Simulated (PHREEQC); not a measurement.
KOH is added in steps, without added water, to 1 kg of water holding 0.026 mol/kgw H3PO4, 0.15 mol/kgw K2HPO4 and 4e-07 mol/kgw H4SiO4, at 20 °C. O2 is buffered at 0.21 atm. No CO2 enters from the air. Precipitation was switched off in this run.

Base run: PHREEQC, ion-association model, phreeqc.dat. Each further column changes one thing. The table gives pH.

```tsv
KOH added (mol)	base	K2HPO4 replaced by K2CO3 at the same molality	temperature from 20 to 65 °C	diluted 10-fold with water	solids may form
0	7.07	10.18	6.94	7.35	7.07
0.02	7.33	10.43	7.20	11.84	7.33
0.04	7.80	10.78	7.67	12.36	7.80
0.06	10.10	11.30	9.63	12.63	10.10
0.08	10.67	11.93	10.18	12.79	10.67
0.1	10.93	12.36	10.43	12.91	10.93
0.12	11.13	12.60	10.61	13.01	11.13
```

The ionic strength passes 0.7 mol/kgw, the rough limit of the ion-association models, in part of: base; solids may form.  Constants without temperature data keep their 25 °C values here. Solids allowed in the column 'solids may form': Chalcedony.
